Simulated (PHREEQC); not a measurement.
30 mol of Halite (NaCl) is brought to equilibrium with 1 kg of water, at 25 °C and several pressures. CO2 from the air is kept out. Only these solids could form: Halite.

Base run: PHREEQC, Pitzer model, pitzer.dat. Each further column changes one thing. The table gives dissolved Na (mol/kgw).

```tsv
P (atm)	base	temperature from 25 to 45 °C	temperature from 25 to 90 °C
1	6.13	6.25	6.63
50	6.14	6.26	6.64
100	6.16	6.27	6.65
200	6.19	6.29	6.67
300	6.21	6.31	6.68
400	6.23	6.33	6.70
500	6.25	6.35	6.71
600	6.27	6.36	6.73
800	6.29	6.39	6.75
1000	6.31	6.41	6.78
```

 At this temperature some constants are extrapolated from 25 °C, and those without enthalpy data are left unchanged.
